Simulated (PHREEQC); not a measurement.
Part of a PHREEQC output (ion-association model, phreeqc.dat) (species under 1e-09 mol/kgw left out):

```
Initial solution 1.

-----------------------------Solution composition------------------------------

	Elements           Molality       Moles

	Cl                7.700e-02   7.700e-02
	Cu(2)             5.400e-03   5.400e-03
	Na                3.200e-01   3.200e-01
	S(6)              1.654e-01   1.654e-01

----------------------------Description of solution----------------------------

                                       pH  =   1.692      Charge balance
                                       pe  =   4.000
    Specific Conductance (µS/cm,  25°C)  = 31323
                        Density (g/cm³)  =   1.01807
                               Volume (L)  =   1.00818
                        Activity of water  =   0.990
                 Ionic strength (mol/kgw)  =   4.109e-01
                       Mass of water (kg)  =   1.000e+00
                 Total alkalinity (eq/kg)  =  -7.700e-02
                       Temperature (°C)  =  25.00
                  Electrical balance (eq)  =  -2.220e-16
 Percent error, 100*(Cat-|An|)/(Cat+|An|)  =  -0.00
                               Iterations  =   9
                                  Total H  = 1.110894e+02
                                  Total O  = 5.616782e+01

----------------------------Distribution of species----------------------------

                                               Log       Log       Log    mole V
   Species          Molality    Activity  Molality  Activity     Gamma  cm³/mol

   H+              2.638e-02   2.034e-02    -1.579    -1.692    -0.113      0.00
   H2O             5.551e+01   9.904e-01     1.744    -0.004     0.000     18.07
Cl            7.700e-02
   Cl-             7.685e-02   5.097e-02    -1.114    -1.293    -0.178     18.63
   CuCl+           1.493e-04   9.922e-05    -3.826    -4.003    -0.177      1.49
   CuCl2           2.471e-06   2.716e-06    -5.607    -5.566     0.041     31.02
Cu(2)         5.400e-03
   Cu+2            2.736e-03   7.233e-04    -2.563    -3.141    -0.578    -25.51
   CuSO4           2.513e-03   2.762e-03    -2.600    -2.559     0.041     13.09
   CuCl+           1.493e-04   9.922e-05    -3.826    -4.003    -0.177      1.49
   CuCl2           2.471e-06   2.716e-06    -5.607    -5.566     0.041     31.02
Na            3.200e-01
   Na+             2.919e-01   2.104e-01    -0.535    -0.677    -0.142     -0.71
   NaSO4-          2.806e-02   1.973e-02    -1.552    -1.705    -0.153     19.43
S(6)          1.654e-01
   SO4-2           8.421e-02   1.870e-02    -1.075    -1.728    -0.653     16.81
   HSO4-           5.062e-02   3.698e-02    -1.296    -1.432    -0.136     40.82
   NaSO4-          2.806e-02   1.973e-02    -1.552    -1.705    -0.153     19.43
   CuSO4           2.513e-03   2.762e-03    -2.600    -2.559     0.041     13.09

------------------------------Saturation indices-------------------------------

  Phase               SI** log IAP   log K(298 K,   1 atm)

  H2(g)           -11.43    -14.53   -3.10  H2
  H2O(g)           -1.51     -0.00    1.50  H2O
  Halite           -3.54     -1.97    1.57  NaCl
  O2(g)           -60.43    -63.32   -2.89  O2

**For a gas, SI = log10(fugacity). Fugacity = pressure * phi / 1 atm.
  For ideal gases, phi = 1.
```

**Question.** What share of the Cu does its main species hold, and what mean charge does dissolved Cu carry?

**Answer.** Cu+2 holds 51 % of the Cu; over all its species the charge per Cu is 1.04.

Precipitation was switched off in this run. Rows of some solids may be left out of the saturation table. The pe isn't typed and stays at its default of 4, so the indices of metals, sulfur and redox gases mean little.
